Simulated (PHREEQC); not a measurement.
Make-up at 25 °C: 0.014 mol CaSO4 and 0.29 mol Na2HPO4 per kg of water. Closed to the air; pH follows from the charge balance.

Computed with PHREEQC (ion-association model, phreeqc.dat).

Problem. Give the saturation index SI = log(IAP/K) of Hydroxyapatite (Ca5(PO4)3OH), Gypsum (CaSO4:2H2O), before anything precipitates. Which could form?

Solution. Hydroxyapatite +15.12; Gypsum -1.66. Supersaturated: Hydroxyapatite. (pH 8.26.)

Caution: at this ionic strength the ion-association model is outside its range; a Pitzer model would be the better tool where its parameters exist.

A positive SI says that a solid can form, not how fast.
